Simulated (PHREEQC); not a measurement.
PHREEQC input (ion-association model, wateq4f.dat):

```
SOLUTION 1
  temp 60
  units mol/kgw
  pH 7 charge
  Cl 0.125116
  Cd 0.016
  Ni 5.8e-05
  Na 0.02
END
```

Output (species under 1e-08 mol/kgw left out):

```
Initial solution 1.

-----------------------------Solution composition------------------------------

	Elements           Molality       Moles

	Cd                1.600e-02   1.600e-02
	Cl                1.251e-01   1.251e-01
	Na                2.000e-02   2.000e-02
	Ni                5.800e-05   5.800e-05

----------------------------Description of solution----------------------------

                                       pH  =   1.228      Charge balance
                                       pe  =   4.000
                        Activity of water  =   0.996
                 Ionic strength (mol/kgw)  =   1.114e-01
                       Mass of water (kg)  =   1.000e+00
                 Total alkalinity (eq/kg)  =  -7.300e-02
                       Temperature (°C)  =  60.00
                  Electrical balance (eq)  =  -2.168e-16
 Percent error, 100*(Cat-|An|)/(Cat+|An|)  =  -0.00
                               Iterations  =  11
                                  Total H  = 1.110854e+02
                                  Total O  = 5.550622e+01

----------------------------Distribution of species----------------------------

                                               Log       Log       Log    mole V
   Species          Molality    Activity  Molality  Activity     Gamma  cm³/mol

   H+              7.300e-02   5.921e-02    -1.137    -1.228    -0.091      0.00
   H2O             5.551e+01   9.963e-01     1.744    -0.002     0.000     18.32
Cd            1.600e-02
   CdCl+           1.016e-02   7.733e-03    -1.993    -2.112    -0.118     (0)
   CdCl2           2.836e-03   2.910e-03    -2.547    -2.536     0.011     (0)
   Cd+2            2.697e-03   9.066e-04    -2.569    -3.043    -0.473     (0)
   CdCl3-          3.109e-04   2.367e-04    -3.507    -3.626    -0.118     (0)
Cl            1.251e-01
   Cl-             1.083e-01   8.044e-02    -0.965    -1.095    -0.129     (0)
   CdCl+           1.016e-02   7.733e-03    -1.993    -2.112    -0.118     (0)
   CdCl2           2.836e-03   2.910e-03    -2.547    -2.536     0.011     (0)
   CdCl3-          3.109e-04   2.367e-04    -3.507    -3.626    -0.118     (0)
   NiCl+           4.667e-06   3.554e-06    -5.331    -5.449    -0.118     (0)
   NiCl2           1.012e-06   1.038e-06    -5.995    -5.984     0.011     (0)
Na            2.000e-02
   Na+             2.000e-02   1.526e-02    -1.699    -1.817    -0.118     (0)
Ni            5.800e-05
   Ni+2            5.232e-05   1.759e-05    -4.281    -4.755    -0.473     (0)
   NiCl+           4.667e-06   3.554e-06    -5.331    -5.449    -0.118     (0)
   NiCl2           1.012e-06   1.038e-06    -5.995    -5.984     0.011     (0)

------------------------------Saturation indices-------------------------------

  Phase               SI** log IAP   log K(333 K,   1 atm)

  Bunsenite       -12.91     -2.30   10.61  NiO
  Cd(gamma)       -23.24    -11.04   12.19  Cd
  Cd(OH)2         -14.24     -0.59   13.65  Cd(OH)2
  Cd(OH)2(a)      -12.72     -0.59   12.13  Cd(OH)2
  CdCl2            -4.21     -5.23   -1.02  CdCl2
  CdCl2:2.5H2O     -3.43     -5.24   -1.81  CdCl2:2.5H2O
  CdCl2:H2O        -3.38     -5.23   -1.85  CdCl2:H2O
  CdMetal         -23.15    -11.04   12.10  Cd
  CdOHCl           -5.86     -2.91    2.95  CdOHCl
  H2(g)           -10.46    -13.74   -3.29  H2
  H2O(g)           -0.70     -0.00    0.70  H2O
  Halite           -4.56     -2.91    1.65  NaCl
  Monteponite     -12.45     -0.59   11.86  CdO
  Ni(OH)2         -15.45     -2.30   13.14  Ni(OH)2
  O2(g)           -51.73    -54.79   -3.06  O2

**For a gas, SI = log10(fugacity). Fugacity = pressure * phi / 1 atm.
  For ideal gases, phi = 1.
```

No solid was allowed to form. Away from 25 °C the constants follow the database's enthalpies or fits; those with neither stay at their 25 °C values. Rows of some solids may be left out of the saturation table. The pe isn't typed and stays at its default of 4, so the indices of metals, sulfur and redox gases mean little. Solids whose constants lack an enthalpy keep their 25 °C log K in the table.
